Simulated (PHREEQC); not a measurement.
PHREEQC input (ion-association model, phreeqc.dat):

```
SOLUTION 1
  temp 25
  units mol/kgw
  pH 7 charge
  S(6) 0.1033
  Cu(2) 0.0093
  B 0.074
END
```

Output (species under 1e-08 mol/kgw left out):

```
Initial solution 1.

-----------------------------Solution composition------------------------------

	Elements           Molality       Moles

	B                 7.400e-02   7.400e-02
	Cu(2)             9.300e-03   9.300e-03
	S(6)              1.033e-01   1.033e-01

----------------------------Description of solution----------------------------

                                       pH  =   1.054      Charge balance
                                       pe  =   4.000
    Specific Conductance (µS/cm,  25°C)  = 36762
                        Density (g/cm³)  =   1.00594
                               Volume (L)  =   1.00929
                        Activity of water  =   0.995
                 Ionic strength (mol/kgw)  =   1.494e-01
                       Mass of water (kg)  =   1.000e+00
                 Total alkalinity (eq/kg)  =  -1.880e-01
                       Temperature (°C)  =  25.00
                  Electrical balance (eq)  =  -1.290e-11
 Percent error, 100*(Cat-|An|)/(Cat+|An|)  =  -0.00
                               Iterations  =   8
                                  Total H  = 1.114224e+02
                                  Total O  = 5.614142e+01

----------------------------Distribution of species----------------------------

                                               Log       Log       Log    mole V
   Species          Molality    Activity  Molality  Activity     Gamma  cm³/mol

   H+              1.092e-01   8.836e-02    -0.962    -1.054    -0.092      0.00
   H2O             5.551e+01   9.950e-01     1.744    -0.002     0.000     18.07
B             7.400e-02
   H3BO3           7.400e-02   7.659e-02    -1.131    -1.116     0.015     39.23
Cu(2)         9.300e-03
   Cu+2            6.240e-03   2.226e-03    -2.205    -2.652    -0.448    -25.84
   CuSO4           3.060e-03   3.168e-03    -2.514    -2.499     0.015     13.09
S(6)          1.033e-01
   HSO4-           7.879e-02   5.986e-02    -1.104    -1.223    -0.119     40.60
   SO4-2           2.145e-02   6.968e-03    -1.669    -2.157    -0.488     15.85
   CuSO4           3.060e-03   3.168e-03    -2.514    -2.499     0.015     13.09

------------------------------Saturation indices-------------------------------

  Phase               SI** log IAP   log K(298 K,   1 atm)

  H2(g)           -10.16    -13.26   -3.10  H2
  H2O(g)           -1.50     -0.00    1.50  H2O
  O2(g)           -62.98    -65.87   -2.89  O2

**For a gas, SI = log10(fugacity). Fugacity = pressure * phi / 1 atm.
  For ideal gases, phi = 1.
```

This is a speciation only: nothing precipitates in the calculation. Rows of some solids may be left out of the saturation table. The pe isn't typed and stays at its default of 4, so the indices of metals, sulfur and redox gases mean little.
